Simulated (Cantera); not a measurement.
Charge: 1 mol SiC, a varied amount of H2O, 86 mol H2, held at 0.0280 bar.

Equilibrium computed with Cantera from the NASA thermochemical tables; the gas is ideal and each condensed phase is pure. Candidate condensed phases: C, C6H6, C7H8, C8H18, H2O, Si, SiC, SiO2; 123 gas species. Mutual solubility and eutectic melting of coexisting phases are not modelled. The tables hold silica as quartz up to 1696 K and as liquid above; real silica turns to tridymite and cristobalite and melts near 1996 K. The numbers say what is thermodynamically allowed, not how fast it happens.

Stable condensed phases, one row left out:

```
T in K \ n(H2O) in mol
         0.0011 0.0015  0.002 0.0027 0.0036 0.0048 0.0064 0.0085  0.011  0.015   0.02  0.027  0.035
   2048       A      A      A      A      A      A      A      A      A      A      A      A      A
   1973       A      A      A      A      A      A      A      A      A      A      A      A      A
   1898       A      A      A      A      A      A      A      A      A      A      A      A      A
   1823       A      A      A      A      A      A      A      A      A      A      A      A      A
   1748       A      A      A      A      A      A      A      A      A      A      A      A      A
   1673       A      A      A      A      A      A      A      A      A      A      A      A      A
   1598       A      A      A      A      A      A      A      A      A      A      A      A      A
   1523       A      A      A      A      A      A      A      A      A      A      A      A      A
   1448       A      A      A      A      A      A      A      A      A      A      A      A      A
   1298       A      A      A      A      A      A      A      A      A      B      B      B      B
   1223       A      A      B      B      B      B      B      B      B      B      B      B      B
   1148       B      B      B      B      B      B      B      B      B      B      B      B      B
   1073       B      B      B      B      B      B      B      B      B      B      B      B      B
```

A: SiC; B: SiC + SiO2.

Give the row for 1373 K.

0.0011: SiC; 0.0015: SiC; 0.002: SiC; 0.0027: SiC; 0.0036: SiC; 0.0048: SiC; 0.0064: SiC; 0.0085: SiC; 0.011: SiC; 0.015: SiC; 0.02: SiC; 0.027: SiC; 0.035: SiC.
